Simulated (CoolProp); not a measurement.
Vapour-liquid equilibrium of R125 (1) + CF3OCH3 (HFE-143m) (2) at 9.31 bar; x and y are mole fractions of (1).

Model: multi-fluid Helmholtz-energy mixture model, Lemmon 2005 and Akasaka 2012; pair parameters Bell 2016, in CoolProp.

| x | bubble temperature (°C) | y at the bubble point | dew temperature at overall composition x (°C) | liquid density (mol/L) |
|---|---|---|---|---|
| 0.05 | 40.6 | 0.086 | 41.4 | 10.33 |
| 0.2 | 34.8 | 0.317 | 37.9 | 10.42 |
| 0.35 | 29.4 | 0.509 | 34.0 | 10.49 |
| 0.5 | 24.5 | 0.664 | 29.7 | 10.54 |
| 0.65 | 19.9 | 0.790 | 24.9 | 10.57 |
| 0.8 | 15.8 | 0.891 | 19.5 | 10.58 |
| 0.95 | 12.0 | 0.975 | 13.2 | 10.57 |

No azeotrope shows between x = 0.05 and 0.95.

The pair parameters rest on a limited set of measurements; away from them the model extrapolates.
